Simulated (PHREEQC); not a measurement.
PHREEQC input (ion-association model, phreeqc.dat):

```
SOLUTION 1
  temp 20
  units mmol/kgw
  pH 7 charge
  F 4.2
  Na 2.1
  N(5) 0.1
  K 0.1
END
```

Output (species under 1e-08 mol/kgw left out):

```
Initial solution 1.

-----------------------------Solution composition------------------------------

	Elements           Molality       Moles

	F                 4.200e-03   4.200e-03
	K                 1.000e-04   1.000e-04
	N(5)              1.000e-04   1.000e-04
	Na                2.100e-03   2.100e-03

----------------------------Description of solution----------------------------

                                       pH  =   3.324      Charge balance
                                       pe  =   4.000
    Specific Conductance (µS/cm,  20°C)  = 372
                        Density (g/cm³)  =   0.99833
                               Volume (L)  =   1.00182
                        Activity of water  =   1.000
                 Ionic strength (mol/kgw)  =   2.697e-03
                       Mass of water (kg)  =   1.000e+00
                 Total alkalinity (eq/kg)  =  -2.100e-03
                       Temperature (°C)  =  20.00
                  Electrical balance (eq)  =   2.155e-14
 Percent error, 100*(Cat-|An|)/(Cat+|An|)  =   0.00
                               Iterations  =   7
                                  Total H  = 1.110145e+02
                                  Total O  = 5.550652e+01

----------------------------Distribution of species----------------------------

                                               Log       Log       Log    mole V
   Species          Molality    Activity  Molality  Activity     Gamma  cm³/mol

   H+              4.997e-04   4.741e-04    -3.301    -3.324    -0.023      0.00
   H2O             5.551e+01   9.999e-01     1.744    -0.000     0.000     18.05
F             4.200e-03
   F-              2.582e-03   2.439e-03    -2.588    -2.613    -0.025     -1.37
   HF              1.585e-03   1.586e-03    -2.800    -2.800     0.000     12.26
   HF2-            1.506e-05   1.423e-05    -4.822    -4.847    -0.025     21.83
   NaF             2.781e-06   2.783e-06    -5.556    -5.556     0.000      7.06
K             1.000e-04
   K+              1.000e-04   9.446e-05    -4.000    -4.025    -0.025      8.85
N(5)          1.000e-04
   NO3-            1.000e-04   9.441e-05    -4.000    -4.025    -0.025     29.00
Na            2.100e-03
   Na+             2.097e-03   1.983e-03    -2.678    -2.703    -0.024     -1.73
   NaF             2.781e-06   2.783e-06    -5.556    -5.556     0.000      7.06

------------------------------Saturation indices-------------------------------

  Phase               SI** log IAP   log K(293 K,   1 atm)

  H2(g)           -14.69    -17.78   -3.09  H2
  H2O(g)           -1.63     -0.00    1.63  H2O
  O2(g)           -55.61    -58.47   -2.85  O2

**For a gas, SI = log10(fugacity). Fugacity = pressure * phi / 1 atm.
  For ideal gases, phi = 1.
```

This is a speciation only: nothing precipitates in the calculation. Rows of some solids may be left out of the saturation table. The pe isn't typed and stays at its default of 4, so the indices of metals, sulfur and redox gases mean little.
